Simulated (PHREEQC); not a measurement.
2.6 g of hydrous ferric oxide (600 m²/g; 0.2 weak and 0.005 strong sites per Fe, Dzombak-Morel constants, diffuse double layer) in 1 kg of water with 0.001 mol/kgw of an inert sodium salt and 0.00046 mol CuCl2, at 25 °C; the pH is set by adding NaOH or the inert anion's acid. Oxygen is held at 0.21 atm. No CO2 enters from the air. Precipitation was switched off in this run.

Base run: PHREEQC, ion-association model, wateq4f.dat. Each further column changes one thing. The table gives surface charge σ (C/m²).

| pH | base | background salt from 0.001 to 0.0001 mol/kgw | oxide from 2.6 to 13 g/kgw | 0.028 mol/kgw Na2SO4 added |
|---|---|---|---|---|
| 3 | 0.301 | 0.293 | 0.337 | 0.032 |
| 3.5 | 0.234 | 0.221 | 0.289 | 0.032 |
| 4 | 0.167 | 0.153 | 0.219 | 0.032 |
| 5 | 0.069 | 0.052 | 0.089 | 0.031 |
| 5.5 | 0.043 | 0.032 | 0.050 | 0.030 |
| 6 | 0.027 | 0.020 | 0.027 | 0.026 |
| 6.5 | 0.017 | 0.012 | 0.014 | 0.021 |
| 7 | 0.010 | 0.007 | 0.008 | 0.015 |
| 8 | 0.002 | 0.001 | 0.001 | 0.002 |
| 8.5 | -0.001 | -0.001 | -0.002 | -0.009 |
| 9 | -0.005 | -0.004 | -0.006 | -0.025 |

The database's constant for dissolved Cu(OH)2 is higher than later reviews accept. The oxide is taken as insoluble; below pH 4 it would dissolve.
